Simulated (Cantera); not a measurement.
**Carbothermic reduction: Cu2O + C + CO + N2**

Input: 1 mol Cu2O, 3.3 mol C, 0.032 mol CO, 0.35 mol N2, held at 0.00220 bar.

These are equilibrium values from Cantera (NASA tables, ideal gas, pure condensed phases), not measurements of a reactor. Candidate condensed phases: C, Cu, CuO, Cu2O; 27 gas species. Kinetics and transport are ignored.

```tsv
T (°C)	x CO	x Cu	x N2	x CO2	x CN	n C(graphite)	n Cu(s)	n Cu(l)
550	0.685	1.25e-12	0.266	0.0494	<1e-12	2.37	2.00	0
750	0.746	1.75e-8	0.253	0.000438	<1e-12	2.30	2.00	0
950	0.747	1.04e-5	0.253	1.69e-5	<1e-12	2.30	2.00	0
1150	0.746	0.000951	0.253	1.67e-6	1.47e-10	2.30	0	2.00
1350	0.728	0.0252	0.247	2.85e-7	1.37e-8	2.30	0	1.96
1550	0.507	0.320	0.172	3.69e-8	3.95e-7	2.30	0	1.35
1750	0.305	0.590	0.104	4.70e-9	5.21e-6	2.30	0	0
1950	0.305	0.591	0.103	2.03e-9	5.29e-5	2.30	0	0
2150	0.305	0.591	0.103	1.01e-9	0.000365	2.30	0	0
2350	0.304	0.590	0.102	5.68e-10	0.00186	2.28	0	0
```
x: gas mole fraction; n: condensed amount in mol.

From 550 °C to 950 °C the condensed part is C(graphite) + Cu(s). From 1150 °C to 1550 °C the condensed part is C(graphite) + Cu(l). From 1750 °C to 2350 °C the condensed part is C(graphite).
